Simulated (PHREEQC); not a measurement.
Part of a PHREEQC output (ion-association model, wateq4f.dat) (species under 1e-09 mol/kgw left out):

```
Initial solution 1.

-----------------------------Solution composition------------------------------

	Elements           Molality       Moles

	C(4)              3.700e-05   3.700e-05
	Cl                1.500e-02   1.500e-02
	Mn(2)             7.500e-03   7.500e-03
	Na                9.237e-03   9.237e-03
	S(-2)             4.600e-03   4.600e-03

----------------------------Description of solution----------------------------

                                       pH  =  10.156      Charge balance
                                       pe  =   4.000
                        Activity of water  =   0.999
                 Ionic strength (mol/kgw)  =   2.371e-02
                       Mass of water (kg)  =   1.000e+00
                 Total alkalinity (eq/kg)  =   9.237e-03
                       Total CO2 (mol/kg)  =   3.700e-05
                       Temperature (°C)  =  45.00
                  Electrical balance (eq)  =   2.304e-19
 Percent error, 100*(Cat-|An|)/(Cat+|An|)  =   0.00
                               Iterations  =   9
                                  Total H  = 1.110215e+02
                                  Total O  = 5.551085e+01

----------------------------Distribution of species----------------------------

                                               Log       Log       Log    mole V
   Species          Molality    Activity  Molality  Activity     Gamma  cm³/mol

   OH-             6.593e-04   5.622e-04    -3.181    -3.250    -0.069     (0)
   H2O             5.551e+01   9.994e-01     1.744    -0.000     0.000     18.19
C(4)          3.700e-05
   MnCO3           3.613e-05   3.633e-05    -4.442    -4.440     0.002     (0)
   CO3-2           4.199e-07   2.331e-07    -6.377    -6.632    -0.255     (0)
   HCO3-           2.961e-07   2.556e-07    -6.529    -6.592    -0.064     (0)
   NaCO3-          1.027e-07   8.868e-08    -6.988    -7.052    -0.064     (0)
   MnHCO3+         5.188e-08   4.468e-08    -7.285    -7.350    -0.065     (0)
   NaHCO3          1.134e-09   1.141e-09    -8.945    -8.943     0.002     (0)
Cl            1.500e-02
   Cl-             1.488e-02   1.270e-02    -1.827    -1.896    -0.069     (0)
   MnCl+           1.179e-04   1.015e-04    -3.929    -3.994    -0.065     (0)
   MnCl2           5.597e-07   5.627e-07    -6.252    -6.250     0.002     (0)
   MnCl3-          2.286e-09   1.969e-09    -8.641    -8.706    -0.065     (0)
Mn(2)         7.500e-03
   MnOH+           3.861e-03   3.325e-03    -2.413    -2.478    -0.065     (0)
   Mn+2            3.484e-03   1.962e-03    -2.458    -2.707    -0.250     (0)
   MnCl+           1.179e-04   1.015e-04    -3.929    -3.994    -0.065     (0)
   MnCO3           3.613e-05   3.633e-05    -4.442    -4.440     0.002     (0)
   MnCl2           5.597e-07   5.627e-07    -6.252    -6.250     0.002     (0)
   Mn(OH)3-        1.058e-07   9.112e-08    -6.975    -7.040    -0.065     (0)
   MnHCO3+         5.188e-08   4.468e-08    -7.285    -7.350    -0.065     (0)
   MnCl3-          2.286e-09   1.969e-09    -8.641    -8.706    -0.065     (0)
Na            9.237e-03
   Na+             9.237e-03   7.937e-03    -2.034    -2.100    -0.066     (0)
   NaCO3-          1.027e-07   8.868e-08    -6.988    -7.052    -0.064     (0)
   NaHCO3          1.134e-09   1.141e-09    -8.945    -8.943     0.002     (0)
S(-2)         4.600e-03
   HS-             4.554e-03   3.884e-03    -2.342    -2.411    -0.069     (0)
   S-2             4.410e-05   2.425e-05    -4.356    -4.615    -0.260     (0)
   H2S             1.440e-06   1.448e-06    -5.842    -5.839     0.002     (0)

------------------------------Saturation indices-------------------------------

  Phase               SI** log IAP   log K(318 K,   1 atm)

  Birnessite        2.31     45.92   43.60  MnO2
  CO2(g)           -8.79    -10.46   -1.67  CO2
  H2(g)           -28.31    -31.54   -3.23  H2
  H2O(g)           -1.03     -0.00    1.03  H2O
  H2S(g)           -4.63     -5.84   -1.21  H2S
  Halite           -5.62     -4.00    1.62  NaCl
  Hausmannite      24.73     81.12   56.39  Mn3O4
  Manganite         6.42     31.76   25.34  MnOOH
  MnCl2:4H2O      -10.01     -6.50    3.51  MnCl2:4H2O
  MnS(Green)        1.50      5.04    3.53  MnS
  Nahcolite        -8.32     -8.69   -0.38  NaHCO3
  Natron          -10.25    -10.84   -0.59  Na2CO3:10H2O
  Nsutite           3.35     45.92   42.56  MnO2
  O2(g)           -20.24    -23.25   -3.01  O2
  Pyrochroite       2.40     17.60   15.20  Mn(OH)2
  Pyrolusite        7.54     45.92   38.38  MnO2
  Rhodochrosite     1.86     -9.34  -11.20  MnCO3
  Rhodochrosite(d)   1.05     -9.34  -10.39  MnCO3
  Sulfur           18.05      3.38  -14.66  S
  Thermonatrite   -10.83    -10.83   -0.00  Na2CO3:H2O
  Trona           -17.90    -19.53   -1.62  NaHCO3:Na2CO3:2H2O

**For a gas, SI = log10(fugacity). Fugacity = pressure * phi / 1 atm.
  For ideal gases, phi = 1.
```

What share of the Mn does its main species hold, and what mean charge does dissolved Mn carry?

MnOH+ holds 51 % of the Mn; over all its species the charge per Mn is 1.46.

No solid was allowed to form. Saturation is exceeded, for instance for MnS(Green), Rhodochrosite; the values hold only as long as no solid forms. At this temperature some constants are extrapolated from 25 °C, and those without enthalpy data are left unchanged. The polysulfide entries of wateq4f.dat were taken out for this run. Rows of some solids may be left out of the saturation table. The pe isn't typed and stays at its default of 4, so the indices of metals, sulfur and redox gases mean little. Solids whose constants lack an enthalpy keep their 25 °C log K in the table.
